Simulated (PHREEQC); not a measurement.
PHREEQC input (ion-association model, wateq4f.dat):

```
SOLUTION 1
  temp 18
  units mmol/kgw
  pH 7 charge
  S(6) 2.8
  Cu(2) 2.8
END
```

Output (species under 1e-10 mol/kgw left out):

```
Initial solution 1.

-----------------------------Solution composition------------------------------

	Elements           Molality       Moles

	Cu(2)             2.800e-03   2.800e-03
	S(6)              2.800e-03   2.800e-03

----------------------------Description of solution----------------------------

                                       pH  =   5.187      Charge balance
                                       pe  =   4.000
                        Activity of water  =   1.000
                 Ionic strength (mol/kgw)  =   9.258e-03
                       Mass of water (kg)  =   1.000e+00
                 Total alkalinity (eq/kg)  =   1.396e-13
                       Temperature (°C)  =  18.00
                  Electrical balance (eq)  =   2.107e-13
 Percent error, 100*(Cat-|An|)/(Cat+|An|)  =   0.00
                               Iterations  =  10
                                  Total H  = 1.110124e+02
                                  Total O  = 5.551742e+01

----------------------------Distribution of species----------------------------

                                               Log       Log       Log    mole V
   Species          Molality    Activity  Molality  Activity     Gamma  cm³/mol

   H+              7.097e-06   6.505e-06    -5.149    -5.187    -0.038      0.00
   OH-             9.822e-10   8.882e-10    -9.008    -9.051    -0.044     (0)
   H2O             5.551e+01   9.999e-01     1.744    -0.000     0.000     18.04
Cu(2)         2.800e-03
   Cu+2            2.309e-03   1.586e-03    -2.637    -2.800    -0.163     (0)
   CuSO4           4.836e-04   4.846e-04    -3.316    -3.315     0.001     (0)
   CuOH+           2.692e-06   2.438e-06    -5.570    -5.613    -0.043     (0)
   Cu2(OH)2+2      1.894e-06   1.276e-06    -5.723    -5.894    -0.171     (0)
   Cu(OH)2         7.812e-07   7.828e-07    -6.107    -6.106     0.001     (0)
S(6)          2.800e-03
   SO4-2           2.315e-03   1.573e-03    -2.635    -2.803    -0.168     (0)
   CuSO4           4.836e-04   4.846e-04    -3.316    -3.315     0.001     (0)
   HSO4-           9.458e-07   8.576e-07    -6.024    -6.067    -0.042     (0)

------------------------------Saturation indices-------------------------------

  Phase               SI** log IAP   log K(291 K,   1 atm)

  Antlerite         1.25      9.54    8.29  Cu3(OH)4SO4
  Brochantite       1.78     17.12   15.34  Cu4(OH)6SO4
  Chalcanthite     -2.94     -5.60   -2.67  CuSO4:5H2O
  Cu(OH)2          -1.34      7.57    8.91  Cu(OH)2
  CuOCuSO4        -10.19      1.97   12.16  CuO:CuSO4
  CuSO4            -8.93     -5.60    3.33  CuSO4
  H2(g)           -18.37    -21.49   -3.12  H2
  H2O(g)           -1.70     -0.00    1.70  H2O
  Langite          -0.37     17.12   17.49  Cu4(OH)6SO4:H2O
  O2(g)           -48.87    -51.71   -2.84  O2
  Tenorite         -0.31      7.57    7.89  CuO

**For a gas, SI = log10(fugacity). Fugacity = pressure * phi / 1 atm.
  For ideal gases, phi = 1.
```

No solid was allowed to form. Species that the database lacks are ignored. Rows of some solids may be left out of the saturation table. The pe isn't typed and stays at its default of 4, so the indices of metals, sulfur and redox gases mean little. Solids whose constants lack an enthalpy keep their 25 °C log K in the table.
